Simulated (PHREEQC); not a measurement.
Consider water at 43 °C with 85 mmol/kgw Pb(NO3)2, 0.078 mmol/kgw NaCl and 0.98 mmol/kgw Na2SO4. Closed to the air; pH follows from the charge balance.

The numbers come from PHREEQC with the ion-association model, phreeqc.dat.

### Question
Give the saturation index SI = log(IAP/K) of Anglesite (PbSO4), Pb(OH)2 (Pb(OH)2), before anything precipitates. Which could form?

### Answer
Anglesite +1.81; Pb(OH)2 -0.58. Supersaturated: Anglesite. (pH 4.39.)

Constants without temperature data keep their 25 °C values here.

A positive SI says that a solid can form, not how fast.
